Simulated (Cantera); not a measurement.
Mixture: C2H4 : O2 : N2 = 1 : 1.36 : 5.13 (molar parts), at 2330 Torr, adiabatic and at constant volume. Ignition delay is the time to a rise of 400 K.

Detailed kinetics in Cantera: GRI-Mech 3.0 (53 species, 325 reactions). GRI-Mech 3.0 was tuned for natural gas; its chemistry of ethylene as a main component is partial and can be far from experiment.

What does this change do: N2 5.13 to 7.5 parts?


```
quantity                                               before      after
--------------------------------------------------  ---------  ---------
delay at 1175 K                                       1.48 ms    1.67 ms
delay at 1250 K                                      0.219 ms   0.239 ms
delay at 1325 K                                       49.9 µs    54.2 µs
delay at 1400 K                                       20.0 µs    22.8 µs
delay at 1475 K                                       11.3 µs    13.3 µs
delay at 1550 K                                       7.55 µs    9.10 µs
delay at 1625 K                                       5.50 µs    6.75 µs
apparent activation energy between 1475 and 1625 K  96 kJ/mol  91 kJ/mol
```
